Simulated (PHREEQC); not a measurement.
PHREEQC input (ion-association model, phreeqc.dat):

```
SOLUTION 1
  temp 25
  units mol/kgw
  pH 7 charge
  N(-3) 0.054
  B 0.0062
END
```

Output (species under 1e-12 mol/kgw left out):

```
Initial solution 1.

-----------------------------Solution composition------------------------------

	Elements           Molality       Moles

	B                 6.200e-03   6.200e-03
	N(-3)             5.400e-02   5.400e-02

----------------------------Description of solution----------------------------

                                       pH  =  10.200      Charge balance
                                       pe  =   4.000
    Specific Conductance (µS/cm,  25°C)  = 440
                        Density (g/cm³)  =   0.99705
                               Volume (L)  =   1.00427
                        Activity of water  =   0.999
                 Ionic strength (mol/kgw)  =   5.806e-03
                       Mass of water (kg)  =   1.000e+00
                 Total alkalinity (eq/kg)  =   5.400e-02
                       Temperature (°C)  =  25.00
                  Electrical balance (eq)  =   7.777e-12
 Percent error, 100*(Cat-|An|)/(Cat+|An|)  =   0.00
                               Iterations  =   7
                                  Total H  = 1.111934e+02
                                  Total O  = 5.552499e+01

----------------------------Distribution of species----------------------------

                                               Log       Log       Log    mole V
   Species          Molality    Activity  Molality  Activity     Gamma  cm³/mol

   OH-             1.742e-04   1.604e-04    -3.759    -3.795    -0.036     -4.06
   H+              6.780e-11   6.303e-11   -10.169   -10.200    -0.032      0.00
   H2O             5.551e+01   9.990e-01     1.744    -0.000     0.000     18.07
B             6.200e-03
   H2BO3-          5.632e-03   5.193e-03    -2.249    -2.285    -0.035     (0)
   H3BO3           5.680e-04   5.688e-04    -3.246    -3.245     0.001     39.23
N(-3)         5.400e-02
   NH3             4.819e-02   4.826e-02    -1.317    -1.316     0.001     24.42
   NH4+            5.806e-03   5.337e-03    -2.236    -2.273    -0.037     18.00

------------------------------Saturation indices-------------------------------

  Phase               SI** log IAP   log K(298 K,   1 atm)

  H2(g)           -28.45    -31.55   -3.10  H2
  H2O(g)           -1.50     -0.00    1.50  H2O
  NH3(g)           -3.11     -1.32    1.80  NH3
  O2(g)           -26.39    -29.28   -2.89  O2

**For a gas, SI = log10(fugacity). Fugacity = pressure * phi / 1 atm.
  For ideal gases, phi = 1.
```

No solid was allowed to form. Rows of some solids may be left out of the saturation table. The pe isn't typed and stays at its default of 4, so the indices of metals, sulfur and redox gases mean little. The printed conductance leaves out ions that have no diffusion coefficient in the database.
